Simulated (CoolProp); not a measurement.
A single-stage vapour-compression cycle with R1234yf: evaporating at 218.15 K (dew point), condensing at 265.15 K (bubble point), superheat 2 K, subcooling 8 K, compressor efficiency 0.8, no pressure losses. Each further row changes one setting.

The numbers come from the reference Helmholtz-energy equation of state, Lemmon 2022 in CoolProp.

```csv
case,cooling COP,pressure ratio,discharge temperature (K),refrigerating effect (kJ/kg),volumetric capacity (kJ/m³)
as stated,3.23,8.46,282.3,148,265
evaporating temperature 223.15 K,3.79,6.41,279.7,152,352
condensing temperature 260.15 K,3.71,7.03,276.6,154,276
subcooling 13 K,3.37,8.46,282.3,154,276
superheat 12 K,3.24,8.46,292.9,156,266
compressor efficiency 0.7,2.83,8.46,289.5,148,265
```
